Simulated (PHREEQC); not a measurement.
Model water analysis in mmol/kgw, 20 °C, pH 2.11, pe 9.2:

```tsv
constituent	mmol/kgw
Na	1.16
K	0.00202
Ca	3.52
Mg	0.101
Cl	2.16
S(6)	10.8
Ba	0.00169
Al	0.00163
N(5)	0.0172
```

Valence states are taken as typed.

All values are PHREEQC results (ion-association model, phreeqc.dat), not measurements.

No solid was allowed to form.

**Question.** Order these S species by the share of S that they hold, largest first: CaSO4, HSO4-, MgSO4, SO4-2, CaHSO4+.

**Answer.** SO4-2 (63 %), HSO4- (27 %), CaSO4 (8.4 %), CaHSO4+ (0.47 %), MgSO4 (0.28 %)

**Question.** Order these Al species by the share of Al that they hold, largest first: Al(SO4)2-, AlSO4+, Al+3.

**Answer.** AlSO4+ (73 %), Al+3 (18 %), Al(SO4)2- (8.5 %)

The pH is 2.11 and the ionic strength 0.0265 mol/kgw. Examples of supersaturated solids here: Barite. Others may be too.
